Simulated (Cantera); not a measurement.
Charge: 1 mol SiO2, 0.059 mol C, 4.5 mol N2.

Method: chemical equilibrium by Gibbs-energy minimisation in Cantera with the NASA 1993 tables (ideal gas, pure condensed phases). Candidate condensed phases: C, Si, SiC, SiO2, Si2N2O, Si3N4; 34 gas species. Mutual solubility and eutectic melting of coexisting phases are not modelled. The tables hold silica as quartz up to 1696 K and as liquid above; real silica turns to tridymite and cristobalite and melts near 1996 K. Rates play no part.

What condenses at these points (T in °C, P in Pa): (1477, 32); (1877, 1000000); (1477, 1000000); (1977, 5.6); (1477, 5.6); (1477, 5.6)?


```json
[
 {"T (°C)": "1477", "P in Pa": "32", "condensed phases": "SiO2", "Si condensed (%)": "93.8"},
 {"T (°C)": "1877", "P in Pa": "1000000", "condensed phases": "SiO2", "Si condensed (%)": "94.1"},
 {"T (°C)": "1477", "P in Pa": "1000000", "condensed phases": "SiO2 + Si2N2O", "Si condensed (%)": "100.0"},
 {"T (°C)": "1977", "P in Pa": "5.6", "condensed phases": "gas only", "Si condensed (%)": "0.0"},
 {"T (°C)": "1477", "P in Pa": "5.6", "condensed phases": "SiO2", "Si condensed (%)": "92.8"},
 {"T (°C)": "1477", "P in Pa": "5.6", "condensed phases": "SiO2", "Si condensed (%)": "92.8"}
]
```
